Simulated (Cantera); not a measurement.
Feed: 1 mol Ti(NMe₂)₄, 65 mol N₂, equilibrated at 1500 K.

Equilibrium computed with Cantera from the NASA thermochemical tables; the gas is ideal and each condensed phase is pure. Candidate condensed phases: C, C₆H₆, C₇H₈, C₈H₁₈, Ti, TiC, TiN; 93 gas species. The feed counts by its element totals alone. TiN, TiC: taken at fixed stoichiometry. Condensed phases not in the tables: solid solutions among these carbides, nitrides and lower oxides. Rates play no part.

log p: log10 of the partial pressure in bar; n: condensed amount in mol.

```
P (Pa)  log p N₂  log p H₂  log p H  log p HCN  log p CH₄  log p HNC  n C(graphite)  n TiC(s)  n TiN(s)
------  --------  --------  -------  ---------  ---------  ---------  -------------  --------  --------
10         -4.07     -4.82    -7.16          ?     -12.23      -9.19           6.97      1.00         0
32         -3.57     -4.31    -6.91          ?     -11.22      -8.69           6.97      1.00         0
100        -3.07     -3.82    -6.66          ?     -10.23      -8.19           6.97      1.00         0
320        -2.57     -3.31    -6.41          ?      -9.22      -7.69           6.97      1.00         0
1000       -2.07     -2.82    -6.16          ?      -8.22      -7.19           7.97         0      1.00
3200       -1.57     -2.31    -5.91          ?      -7.21      -6.69           7.97         0      1.00
10000      -1.07     -1.82    -5.66          ?      -6.22      -6.19           7.97         0      1.00
32000      -0.57     -1.31    -5.41          ?      -5.21      -5.69           7.97         0      1.00
100000     -0.07     -0.82    -5.16          ?      -4.22      -5.19           7.96         0      1.00
```

Task: Fill in the missing entries.

Result: 
- 10, log p HCN: -7.42
- 32, log p HCN: -6.92
- 100, log p HCN: -6.42
- 320, log p HCN: -5.92
- 1000, log p HCN: -5.42
- 3200, log p HCN: -4.91
- 10000, log p HCN: -4.42
- 32000, log p HCN: -3.91
- 100000, log p HCN: -3.42
